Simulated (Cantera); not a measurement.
Input: 1 mol SiC, 0.093 mol Si, 0.022 mol H₂.

These are equilibrium values from Cantera (NASA tables, ideal gas, pure condensed phases), not measurements of a reactor. Candidate condensed phases: C, C₆H₆, C₇H₈, C₈H₁₈, Si, SiC; 87 gas species. Mutual solubility and eutectic melting of coexisting phases are not modelled. Equilibrium is a limit: real reactors are often held back by kinetics, nucleation or transport.

Question: What condenses at these points (T in K, P in Pa): (2275, 32); (2300, 180); (2425, 32); (2500, 180); (2450, 1000); (2475, 32); (2325, 32)?

Answer: 
| T (K) | P in Pa | condensed phases | Si condensed (%) |
|---|---|---|---|
| 2275 | 32 | SiC | 90.5 |
| 2300 | 180 | Si + SiC | 96.5 |
| 2425 | 32 | C | 0.0 |
| 2500 | 180 | C + SiC | 69.6 |
| 2450 | 1000 | Si + SiC | 98.4 |
| 2475 | 32 | C | 0.0 |
| 2325 | 32 | SiC | 88.7 |
